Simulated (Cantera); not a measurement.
Input: 1 mol c-C4F8, 0.18 mol H2, at 2302 °C and 10000 Pa.

These are equilibrium values from Cantera (NASA tables, ideal gas, pure condensed phases), not measurements of a reactor. The feed counts by its element totals alone. The tables' values for C2F4 are old estimates; treat these amounts as uncertain. Gases not in the tables: C2F6 and larger saturated fluorocarbons. Kinetics and transport are ignored.

```csv
species,before,after
HF,0.0858,0.461
CF2,0.489,0.278
F,0.267,0.202
CF4,0.125,0.0406
CF3,0.0219,0.00942
CF,0.0109,0.00825
H,9.72e-6,6.92e-5
C2F4,3.05e-5,9.92e-6
C2F2,6.73e-5,3.84e-5
C3,1.54e-5,1.54e-5
"C(graphite), mol",1.29,2.10
```
Gas species are given as mole fractions.

Q: Name the change that produced these shifts.
A) H2 from 0.18 to 1.3 mol
B) c-C4F8 replaced by CH3F
C) temperature from 2302 °C to 2525 °C
D) pressure from 10000 Pa to 1400 Pa

A: A, H2 from 0.18 to 1.3 mol
